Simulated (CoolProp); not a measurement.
The fluid at 293.15 K and 0.292 MPa flows at 1.4 m/s in a round tube of 1 mm bore and 15 µm roughness, fully developed (64/Re and Nu = 3.66 if laminar; Colebrook and Gnielinski if turbulent). The same conditions are run with several fluids, on thermodynamics alone (safety and materials aside).

Computed with CoolProp (reference Helmholtz-energy equation of state of each fluid (ammonia: Gao 2020; R1234yf: Lemmon 2022; dry air: Lemmon 2000; R404A: Lemmon 2003; R125: Lemmon 2005)). Blends and air are pseudo-pure fits.

```
fluid    Reynolds number  Darcy friction factor  pressure drop (Pa/m)  heat-transfer coefficient (W/(m² K))  mass flow (kg/h)
-------  ---------------  ---------------------  --------------------  ------------------------------------  ----------------
ammonia              300                  0.213                   441                                  90.5           0.00835
R1234yf             1690                 0.0379                   546                                  48.9            0.0582
dry air              267                  0.240                   817                                  94.9            0.0138
R404A               1430                 0.0447                   540                                  48.9            0.0489
R125                1660                 0.0386                   572                                  50.1            0.0598
```

Transport values come from each fluid's own correlations; those of R1234yf are estimates that may be off by 10 % or more.
